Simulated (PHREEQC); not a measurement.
Solution (45 °C): 0.055 mol NaHCO3, 4.7e-05 mol Na2HPO4 and 0.14 mol NaCl per kg of water. Closed to the air; pH follows from the charge balance.

The numbers come from PHREEQC with the ion-association model, wateq4f.dat.

Each row changes one thing in this solution. No solid was allowed to form.

```
case                                             pH  ionic strength (mol/kgw)  HCO3- (mol/kgw)  NaHCO3 (mol/kgw)  CO2 (mol/kgw)  NaCO3- (mol/kgw)  SI of Nahcolite (NaHCO3)  SI of Halite (NaCl)
---------------------------------------------  ----  ------------------------  ---------------  ----------------  -------------  ----------------  ------------------------  -------------------
as made                                        7.69                     0.192           0.0494           0.00278        0.00141           0.00104                     -1.91                -3.48
Na2HPO4 replaced by NaHS at the same molality  7.69                     0.192           0.0494           0.00278        0.00141           0.00104                     -1.91                -3.48
temperature from 45 to 30 °C                   7.86                     0.192           0.0500           0.00286        0.00107          0.000628                (withheld)           (withheld)
NaCl from 0.14 to 0.21 mol/kgw                 7.63                     0.261       (withheld)           0.00349        0.00153           0.00118                     -1.81                -3.19
NaCl from 0.14 to 0.7 mol/kgw                  7.39                     0.747       (withheld)           0.00715        0.00197           0.00173                (withheld)                -2.28
0.0082 mol/kgw Na2S added                      8.50                     0.205           0.0438           0.00258       0.000191           0.00627                     -1.94                -3.46
NaHCO3 from 0.055 to 0.0605 mol/kgw            7.68                     0.197           0.0543           0.00312        0.00156           0.00115                     -1.86                -3.47
```

Problem. Fill in the missing entries.

Solution. 
- temperature from 45 to 30 °C, SI of Nahcolite (NaHCO3): -1.77
- temperature from 45 to 30 °C, SI of Halite (NaCl): -3.44
- NaCl from 0.14 to 0.21 mol/kgw, HCO3- (mol/kgw): 0.0485
- NaCl from 0.14 to 0.7 mol/kgw, HCO3- (mol/kgw): 0.0439
- NaCl from 0.14 to 0.7 mol/kgw, SI of Nahcolite (NaHCO3): -1.44

The ionic strength passes 0.7 mol/kgw, the rough limit of the ion-association models, in NaCl from 0.14 to 0.7 mol/kgw. H3PO4, which wateq4f.dat lacks, is added to it with the constant of phreeqc.dat. Constants without temperature data keep their 25 °C values here. The polysulfide entries of wateq4f.dat were taken out for this run.
